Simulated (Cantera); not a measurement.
Mixture: 6.84 % C₂H₄, 24.7 % O₂, 68.4 % N₂, at 3.90 bar, adiabatic and at constant pressure. Ignition delay is the time to a rise of 400 K.

Cantera simulation using GRI-Mech 3.0 (53 species, 325 reactions); the numbers are that mechanism's predictions, not measurements. GRI-Mech 3.0 was tuned for natural gas; its chemistry of ethylene as a main component is partial and can be far from experiment. Where the delays flatten at high temperature, the 400 K rule measures the pace of heat release, not the induction time.

Task: Predict: delay at 1225 K; delay at 1425 K; delay at 1625 K; delay at 1825 K; delay at 2025 K; apparent activation energy between 1925 and 2125 K.

Result: 
```
Item                                                   Result
--------------------------------------------------  ---------
delay at 1225 K                                      0.313 ms
delay at 1425 K                                       14.9 µs
delay at 1625 K                                       5.24 µs
delay at 1825 K                                       2.76 µs
delay at 2025 K                                       1.69 µs
apparent activation energy between 1925 and 2125 K  76 kJ/mol
```
